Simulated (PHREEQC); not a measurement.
PHREEQC input (ion-association model, wateq4f.dat):

```
SOLUTION_MASTER_SPECIES
  Tma  Tma+  0  Tma  74.145  # tetramethylammonium, taken as a free cation
SOLUTION_SPECIES
  Tma+ = Tma+
    -log_k 0
    -gamma 4.0 0
SOLUTION 1
  temp 25
  units mol/kgw
  pH 7 charge
  Cs 0.015
  Cl 0.00015
  Tma 0.00015
END
```

Output:

```
Initial solution 1.

-----------------------------Solution composition------------------------------

	Elements           Molality       Moles

	Cl                1.500e-04   1.500e-04
	Cs                1.500e-02   1.500e-02
	Tma               1.500e-04   1.500e-04

----------------------------Description of solution----------------------------

                                       pH  =  12.121      Charge balance
                                       pe  =   4.000
                        Activity of water  =   0.999
                 Ionic strength (mol/kgw)  =   1.515e-02
                       Mass of water (kg)  =   1.000e+00
                 Total alkalinity (eq/kg)  =   1.500e-02
                       Temperature (°C)  =  25.00
                  Electrical balance (eq)  =  -6.201e-16
 Percent error, 100*(Cat-|An|)/(Cat+|An|)  =  -0.00
                               Iterations  =   6
                                  Total H  = 1.110274e+02
                                  Total O  = 5.552122e+01

----------------------------Distribution of species----------------------------

                                               Log       Log       Log    mole V
   Species          Molality    Activity  Molality  Activity     Gamma  cm³/mol

   OH-             1.500e-02   1.322e-02    -1.824    -1.879    -0.055     (0)
   H+              8.417e-13   7.571e-13   -12.075   -12.121    -0.046      0.00
   H2O             5.551e+01   9.995e-01     1.744    -0.000     0.000     18.07
Cl            1.500e-04
   Cl-             1.500e-04   1.322e-04    -3.824    -3.879    -0.055     (0)
Cs            1.500e-02
   Cs+             1.500e-02   1.326e-02    -1.824    -1.877    -0.054     (0)
H(0)          8.087e-36
   H2              4.044e-36   4.058e-36   -35.393   -35.392     0.002     (0)
O(0)          5.041e-22
   O2              2.520e-22   2.529e-22   -21.599   -21.597     0.002     (0)
Tma           1.500e-04
   Tma+            1.500e-04   1.325e-04    -3.824    -3.878    -0.054     (0)

------------------------------Saturation indices-------------------------------

  Phase               SI** log IAP   log K(298 K,   1 atm)

  H2(g)           -32.24    -35.39   -3.15  H2
  H2O(g)           -1.51     -0.00    1.51  H2O
  O2(g)           -18.70    -21.60   -2.89  O2

**For a gas, SI = log10(fugacity). Fugacity = pressure * phi / 1 atm.
  For ideal gases, phi = 1.
```

This is a speciation only: nothing precipitates in the calculation. Species that the database lacks are ignored. (CH3)4N+ isn't in the database: it is added as a free cation with an ion size of 4 Å. Rows of some solids may be left out of the saturation table. The pe isn't typed and stays at its default of 4, so the indices of metals, sulfur and redox gases mean little.
